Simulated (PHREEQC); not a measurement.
PHREEQC input (ion-association model, phreeqc.dat):

```
SOLUTION 1
  temp 20
  pressure 50
  units mmol/kgw
  pH 7 charge
  Na 0.02
  C(4) 0.001
  P 0.064
  K 0.192
END
```

Output (species under 1e-12 mol/kgw left out):

```
Initial solution 1.

-----------------------------Solution composition------------------------------

	Elements           Molality       Moles

	C(4)              1.000e-06   1.000e-06
	K                 1.920e-04   1.920e-04
	Na                2.000e-05   2.000e-05
	P                 6.400e-05   6.400e-05

----------------------------Description of solution----------------------------

                                       pH  =  10.053      Charge balance
                                       pe  =   4.000
    Specific Conductance (µS/cm,  20°C)  = 33
                        Density (g/cm³)  =   1.00046
                               Volume (L)  =   0.99956
                        Activity of water  =   1.000
                 Ionic strength (mol/kgw)  =   2.769e-04
                       Mass of water (kg)  =   1.000e+00
                 Total alkalinity (eq/kg)  =   1.480e-04
                       Total CO2 (mol/kg)  =   1.000e-06
                       Temperature (°C)  =  20.00
                           Pressure (atm)  = 50.00
                  Electrical balance (eq)  =  -6.704e-16
 Percent error, 100*(Cat-|An|)/(Cat+|An|)  =  -0.00
                               Iterations  =  10
                                  Total H  = 1.110126e+02
                                  Total O  = 5.550656e+01

----------------------------Distribution of species----------------------------

                                               Log       Log       Log    mole V
   Species          Molality    Activity  Molality  Activity     Gamma  cm³/mol

   OH-             8.239e-05   8.085e-05    -4.084    -4.092    -0.008     -4.09
   H+              9.022e-11   8.857e-11   -10.045   -10.053    -0.008      0.00
   H2O             5.551e+01   1.000e+00     1.744    -0.000     0.000     18.01
C(4)          1.000e-06
   HCO3-           6.516e-07   6.395e-07    -6.186    -6.194    -0.008     24.31
   CO3-2           3.482e-07   3.230e-07    -6.458    -6.491    -0.033     -5.34
   CO2             1.289e-10   1.289e-10    -9.890    -9.890     0.000     34.17
   NaCO3-          9.195e-11   9.023e-11   -10.036   -10.045    -0.008     -1.04
   NaHCO3          7.578e-12   7.579e-12   -11.120   -11.120     0.000      1.80
K             1.920e-04
   K+              1.920e-04   1.884e-04    -3.717    -3.725    -0.008      9.00
   KHPO4-          2.108e-08   2.068e-08    -7.676    -7.684    -0.008     38.39
Na            2.000e-05
   Na+             2.000e-05   1.962e-05    -4.699    -4.707    -0.008     -1.62
   NaHPO4-         2.170e-09   2.130e-09    -8.663    -8.672    -0.008     33.48
   NaCO3-          9.195e-11   9.023e-11   -10.036   -10.045    -0.008     -1.04
   NaHCO3          7.578e-12   7.579e-12   -11.120   -11.120     0.000      1.80
P             6.400e-05
   HPO4-2          6.355e-05   5.894e-05    -4.197    -4.230    -0.033      6.99
   PO4-3           3.412e-07   2.877e-07    -6.467    -6.541    -0.074    -22.39
   H2PO4-          8.357e-08   8.201e-08    -7.078    -7.086    -0.008     33.24
   KHPO4-          2.108e-08   2.068e-08    -7.676    -7.684    -0.008     38.39
   NaHPO4-         2.170e-09   2.130e-09    -8.663    -8.672    -0.008     33.48

------------------------------Saturation indices-------------------------------

  Phase               SI** log IAP   log K(293 K,  50 atm)

  CO2(g)           -8.45     -9.89   -1.44  CO2
  H2(g)           -28.15    -31.26   -3.11  H2
  H2O(g)           -1.62     -0.00    1.62  H2O
  O2(g)           -28.67    -31.55   -2.88  O2

**For a gas, SI = log10(fugacity). Fugacity = pressure * phi / 1 atm.
  For ideal gases, phi = 1.
```

No solid was allowed to form. Complexes and solids missing from the database can't appear. Under pressure, the constants of complexes without a molar volume in the database are unreliable. Rows of some solids may be left out of the saturation table. The pe isn't typed and stays at its default of 4, so the indices of metals, sulfur and redox gases mean little. Solids without a molar volume get a wrong pressure term in the table.
